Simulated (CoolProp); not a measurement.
R1234yf at 298.15 K and 0.315 MPa is compressed adiabatically to 0.76 MPa with isentropic efficiency 0.9. Each further row changes one setting.

The numbers come from the reference Helmholtz-energy equation of state, Lemmon 2022 in CoolProp.

```
case             work (kJ/kg)  final temperature (K)  final density (kg/m³)
---------------  ------------  ---------------------  ---------------------
as stated                   ?                  326.1                   36.9
efficiency 1             17.9                      ?                      ?
efficiency 0.65          27.6                      ?                   35.6
```

Complete the blanks.


- as stated, work (kJ/kg): 19.9
- efficiency 1, final temperature (K): 324.2
- efficiency 1, final density (kg/m³): 37.2
- efficiency 0.65, final temperature (K): 333.4
